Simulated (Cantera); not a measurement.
Input: 1 mol CCl4, 0.36 mol H2, held at 1973.15 K and 0.680 bar.

These are equilibrium values from Cantera (NASA tables, ideal gas, pure condensed phases), not measurements of a reactor. Equilibrium is a limit: real reactors are often held back by kinetics, nucleation or transport.

| species | before | after |
|---|---|---|
| H2 | 4.12e-7 | 0.544 |
| HCl | 0.236 | 0.453 |
| H | 1.05e-6 | 0.00121 |
| Cl | 0.451 | 0.000752 |
| Cl2 | 0.313 | 8.71e-7 |
| C2H2 (acetylene) | <1e-9 | 0.000349 |
| C2Cl2 | 0.000172 | <1e-9 |
| CH4 | <1e-9 | 9.19e-5 |
| CCl2 | 1.52e-5 | <1e-9 |
| C(graphite), mol | 0.999 | 0.993 |
Gas species are given as mole fractions.

Task: Which change was made?
A. temperature from 1973.15 K to 3198 K
B. pressure from 0.680 bar to 0.150 bar
C. temperature from 1973.15 K to 2323 K
D. H2 from 0.36 to 6.8 mol

Result: D, H2 from 0.36 to 6.8 mol
